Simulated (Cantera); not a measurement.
A Cantera script and its output.

```python
import numpy as np
import cantera as ct

gas = ct.Solution("gri30.yaml")
gas.TPX = 1598, 380000, {'CH3OH': 1, 'O2': 1.36, 'N2': 5.13}
reactor = ct.IdealGasReactor(gas, energy="on", clone=False)
net = ct.ReactorNet([reactor])
net.rtol, net.atol = 1e-08, 1e-16
show = ['CH3OH', 'O2', 'CH2O', 'H2O2', 'NO', 'CH2CO', 'C2H2']
times = np.geomspace(1e-06, 2, 14)

steps = ct.SolutionArray(gas, extra=["t"])
rows = []
print(f"{'t/s':>10s}{'T/K':>9s}{'P/Pa':>11s}" + "".join(f"{s:>11s}" for s in show))
for t in times:
    while net.time < t:
        t_next = net.step()
        steps.append(gas.state, t=t_next)
    rows.append([np.interp(t, steps.t, y) for y in (steps.T, steps.P, *steps(*show).X.T)])
    print(f"{t:10.3e}{rows[-1][0]:9.1f}{rows[-1][1]:11.4g}" + "".join(f"{x:11.3e}" for x in rows[-1][2:]))
rate = np.gradient(steps.T, steps.t)
print("integrator steps:", len(steps.t))
if steps.T.max() > steps.T[0] + 200:
    print(f"time of steepest temperature rise: {steps.t[rate.argmax()]:.4e} s")
gas.TPX = 1598, 380000, {'CH3OH': 1, 'O2': 1.36, 'N2': 5.13}
gas.equilibrate("UV")
print(f"equilibrium (UV): T = {gas.T:.1f} K  " + "  ".join(f"{s} {gas[s].X[0]:.3e}" for s in show))
```

Result:

```
       t/s      T/K       P/Pa      CH3OH         O2       CH2O       H2O2         NO      CH2CO       C2H2
 1.000e-06   1598.0    3.8e+05  1.333e-01  1.815e-01  1.048e-04  3.532e-07  1.599e-13  7.227e-12  8.439e-11
 3.053e-06   1598.1  3.802e+05  1.329e-01  1.812e-01  4.202e-04  8.548e-06  6.516e-13  7.861e-11  2.692e-10
 9.319e-06   1602.1  3.818e+05  1.300e-01  1.795e-01  2.749e-03  1.223e-04  4.011e-12  1.424e-09  9.875e-10
 2.845e-05   2874.4  7.875e+05  1.916e-14  2.400e-02  5.113e-09  1.051e-06  2.101e-04  2.841e-15  1.836e-16
 8.685e-05   3053.6  8.254e+05  2.126e-14  1.720e-02  5.520e-09  1.339e-06  6.785e-03  4.330e-15  6.146e-16
 2.651e-04   3044.0  8.227e+05  2.226e-14  1.565e-02  5.639e-09  1.259e-06  1.168e-02  4.489e-15  6.459e-16
 8.094e-04   3043.5  8.225e+05  2.231e-14  1.557e-02  5.646e-09  1.254e-06  1.196e-02  4.498e-15  6.477e-16
 2.471e-03   3043.5  8.225e+05  2.231e-14  1.557e-02  5.646e-09  1.254e-06  1.196e-02  4.498e-15  6.477e-16
 7.543e-03   3043.5  8.225e+05  2.231e-14  1.557e-02  5.646e-09  1.254e-06  1.196e-02  4.498e-15  6.477e-16
 2.303e-02   3043.5  8.225e+05  2.231e-14  1.557e-02  5.646e-09  1.254e-06  1.196e-02  4.498e-15  6.477e-16
 7.030e-02   3043.5  8.225e+05  2.231e-14  1.557e-02  5.646e-09  1.254e-06  1.196e-02  4.498e-15  6.477e-16
 2.146e-01   3043.5  8.225e+05  2.231e-14  1.557e-02  5.646e-09  1.254e-06  1.196e-02  4.498e-15  6.477e-16
 6.551e-01   3043.5  8.225e+05  2.231e-14  1.557e-02  5.646e-09  1.254e-06  1.196e-02  4.498e-15  6.477e-16
 2.000e+00   3043.5  8.225e+05  2.231e-14  1.557e-02  5.646e-09  1.254e-06  1.196e-02  4.498e-15  6.477e-16
integrator steps: 1803
time of steepest temperature rise: 2.5305e-05 s
equilibrium (UV): T = 3043.5 K  CH3OH 2.333e-14  O2 1.557e-02  CH2O 5.646e-09  H2O2 1.254e-06  NO 1.196e-02  CH2CO 4.841e-15  C2H2 6.858e-16
```

Detailed kinetics in Cantera: GRI-Mech 3.0 (53 species, 325 reactions). GRI-Mech 3.0 was tuned for natural gas; its chemistry of methanol as a main component is partial and can be far from experiment. Above 3000 K some thermodynamic fits are extrapolated.
